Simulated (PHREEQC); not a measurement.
PHREEQC input (ion-association model, phreeqc.dat):

```
SOLUTION 1
  temp 20
  units mol/kgw
  pH 7 charge
  N(5) 0.0087
  S(6) 0.22
  Cu(2) 0.22
  Cl 0.024
  K 0.024
END
```

Output (species under 1e-08 mol/kgw left out):

```
Initial solution 1.

-----------------------------Solution composition------------------------------

	Elements           Molality       Moles

	Cl                2.400e-02   2.400e-02
	Cu(2)             2.200e-01   2.200e-01
	K                 2.400e-02   2.400e-02
	N(5)              8.700e-03   8.700e-03
	S(6)              2.200e-01   2.200e-01

----------------------------Description of solution----------------------------

                                       pH  =   2.653      Charge balance
                                       pe  =   4.000
    Specific Conductance (µS/cm,  20°C)  = 16501
                        Density (g/cm³)  =   1.03410
                               Volume (L)  =   1.00324
                        Activity of water  =   0.993
                 Ionic strength (mol/kgw)  =   4.534e-01
                       Mass of water (kg)  =   1.000e+00
                 Total alkalinity (eq/kg)  =  -8.700e-03
                       Temperature (°C)  =  20.00
                  Electrical balance (eq)  =  -5.219e-10
 Percent error, 100*(Cat-|An|)/(Cat+|An|)  =  -0.00
                               Iterations  =   9
                                  Total H  = 1.110211e+02
                                  Total O  = 5.641232e+01

----------------------------Distribution of species----------------------------

                                               Log       Log       Log    mole V
   Species          Molality    Activity  Molality  Activity     Gamma  cm³/mol

   H+              2.892e-03   2.224e-03    -2.539    -2.653    -0.114      0.00
   H2O             5.551e+01   9.934e-01     1.744    -0.003     0.000     18.05
Cl            2.400e-02
   Cl-             2.265e-02   1.492e-02    -1.645    -1.826    -0.181     18.48
   CuCl+           1.339e-03   8.831e-04    -2.873    -3.054    -0.181      2.89
   CuCl2           6.032e-06   6.695e-06    -5.220    -5.174     0.045     24.79
Cu(2)         2.200e-01
   CuSO4           1.098e-01   1.219e-01    -0.959    -0.914     0.045     12.42
   Cu+2            1.088e-01   2.822e-02    -0.963    -1.550    -0.586    -25.49
   CuCl+           1.339e-03   8.831e-04    -2.873    -3.054    -0.181      2.89
   CuCl2           6.032e-06   6.695e-06    -5.220    -5.174     0.045     24.79
   CuOH+           1.912e-07   1.261e-07    -6.719    -6.899    -0.181     (0)
   Cu2(OH)2+2      1.451e-08   4.196e-09    -7.838    -8.377    -0.539     (0)
K             2.400e-02
   K+              2.121e-02   1.384e-02    -1.673    -1.859    -0.185      9.36
   KSO4-           2.790e-03   1.951e-03    -2.554    -2.710    -0.155     34.54
N(5)          8.700e-03
   NO3-            8.700e-03   5.428e-03    -2.060    -2.265    -0.205     29.62
S(6)          2.200e-01
   CuSO4           1.098e-01   1.219e-01    -0.959    -0.914     0.045     12.42
   SO4-2           1.016e-01   2.192e-02    -0.993    -1.659    -0.666     16.11
   HSO4-           5.809e-03   4.259e-03    -2.236    -2.371    -0.135     40.45
   KSO4-           2.790e-03   1.951e-03    -2.554    -2.710    -0.155     34.54

------------------------------Saturation indices-------------------------------

  Phase               SI** log IAP   log K(293 K,   1 atm)

  H2(g)           -13.35    -16.43   -3.09  H2
  H2O(g)           -1.64     -0.00    1.63  H2O
  O2(g)           -58.30    -61.16   -2.85  O2
  Sylvite          -4.56     -3.69    0.87  KCl

**For a gas, SI = log10(fugacity). Fugacity = pressure * phi / 1 atm.
  For ideal gases, phi = 1.
```

Precipitation was switched off in this run. Species that the database lacks are ignored. Rows of some solids may be left out of the saturation table. The pe isn't typed and stays at its default of 4, so the indices of metals, sulfur and redox gases mean little.
